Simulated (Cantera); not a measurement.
# Ignition delay

Mixture: C₂H₄ : O₂ : N₂ = 1 : 1.5 : 5.64 (molar parts), equivalence ratio 2.0, at 1.00 bar, adiabatic and at constant pressure. Ignition delay is the time to a rise of 400 K.

Cantera simulation using GRI-Mech 3.0 (53 species, 325 reactions); the numbers are that mechanism's predictions, not measurements. GRI-Mech 3.0 was tuned for natural gas; its chemistry of ethylene as a main component is partial and can be far from experiment. Where the delays flatten at high temperature, the 400 K rule measures the pace of heat release, not the induction time.

```json
[
 {"T0 (K)": "1275", "delay (ms)": "0.140"},
 {"T0 (K)": "1350", "delay (ms)": "0.0648"},
 {"T0 (K)": "1425", "delay (ms)": "0.0394"},
 {"T0 (K)": "1500", "delay (ms)": "0.0272"},
 {"T0 (K)": "1575", "delay (ms)": "0.0202"},
 {"T0 (K)": "1650", "delay (ms)": "0.0157"},
 {"T0 (K)": "1725", "delay (ms)": "0.0127"},
 {"T0 (K)": "1800", "delay (ms)": "0.0105"}
]
```

| Property | Result |
|---|---|
| apparent activation energy between 1650 and 1800 K | 67 kJ/mol |
